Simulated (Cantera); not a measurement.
Feed: 1 mol C3H6, 0.053 mol NH3, held at 1850 K and 4600 Pa.

These are equilibrium values from Cantera (NASA tables, ideal gas, pure condensed phases), not measurements of a reactor. Candidate condensed phases: C, C6H6, C7H8, C8H18; 92 gas species. Kinetics and transport are ignored.

Base state: H2 0.988, N2 0.00816, H 0.00250, HCN 0.000699, C2H2 (acetylene) 0.000258, HNC 2.96e-5, CH4 2.94e-5 (mole fractions); condensed: C(graphite).

Task: What changes in the equilibrium state with this change: C3H6 replaced by CO?

Result: 
```
species             before    after
----------------  --------  -------
CO                       0    0.904
H2                   0.988   0.0715
N2                 0.00816   0.0239
CO2                      0  2.32e-5
CH4                2.94e-5  1.39e-8
C2H2 (acetylene)  0.000258  1.52e-7
HNC                2.96e-5  1.23e-6
C(graphite), mol      3.00        0
```
Further candidate phases: H2O.
